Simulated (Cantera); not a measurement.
# Thermodynamics of thermal oxidation and active oxidation of silicon, feed Si + H2O + H2

A closed system holds: 1 mol Si, 0.2 mol H2O, a varied amount of H2, held at 13300 Pa.

Equilibrium computed with Cantera from the NASA thermochemical tables; the gas is ideal and each condensed phase is pure. Candidate condensed phases: H2O, Si, SiO2; 18 gas species. Mutual solubility and eutectic melting of coexisting phases are not modelled. The tables hold silica as quartz up to 1696 K and as liquid above; real silica turns to tridymite and cristobalite and melts near 1996 K. Gases not in the tables: Si(OH)4. Equilibrium is a limit: real reactors are often held back by kinetics, nucleation or transport.

Question: Map the stable condensed phases over T = 725, 800, 875, 950, 1025, 1100, 1175, 1250, 1325, 1400, 1475, 1550, 1625, 1700 °C and n(H2) in mol = 110, 160, 210, 260, 310, 360, 410, 460, 510, 560, 610, 660.

Answer: 
```
T in °C \ n(H2) in mol
         110 160 210 260 310 360 410 460 510 560 610 660
   1700    A   A   A   A   A   A   A   A   A   A   A   A
   1625    A   A   A   A   A   A   A   A   A   A   A   A
   1550    A   A   A   A   A   A   A   A   A   A   A   A
   1475    A   A   A   A   A   A   A   A   A   A   A   A
   1400    A   A   A   A   A   A   A   A   A   A   A   A
   1325    A   A   A   A   A   A   A   A   A   A   A   A
   1250    A   A   A   A   A   A   A   A   A   A   A   A
   1175    B   A   A   A   A   A   A   A   A   A   A   A
   1100    B   B   B   B   B   B   B   B   B   B   B   A
   1025    B   B   B   B   B   B   B   B   B   B   B   B
    950    B   B   B   B   B   B   B   B   B   B   B   B
    875    B   B   B   B   B   B   B   B   B   B   B   B
    800    B   B   B   B   B   B   B   B   B   B   B   B
    725    B   B   B   B   B   B   B   B   B   B   B   B
```
A: Si; B: Si + SiO2.
